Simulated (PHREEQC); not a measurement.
Predominance of Mn at 25 °C: total Mn 5e-06 mol/kgw, F 0.025, S(6) 0.00074, in an inert sodium salt; pH is set by adding NaOH or an inert acid, and the ionic strength runs from 0.18 to 0.32 mol/kgw over the map. No CO2 enters from the air. The second axis is pe, inside the stability field of water, with full redox equilibrium; S(-2) is shut off. Only these solids could form: Pyrochroite, Pyrolusite, Manganite, Hausmannite, Bixbyite.  Each point names the form that holds most of the Mn.

The numbers come from PHREEQC with the ion-association model, wateq4f.dat.

At pe = 14, how does the predominant form change with pH (grid from 1 to 6, step 1)?

Mn+2 at pH 1 to 4; Pyrolusite (solid) at pH 5 to 6.

At pe = 9.5, how does the predominant form change with pH (grid from 1 to 10, step 1)?

Mn+2 at pH 1 to 7; Pyrolusite (solid) at pH 8 to 10.

Phases and species missing from the database can't appear, and slow reactions may keep a real system off this map.
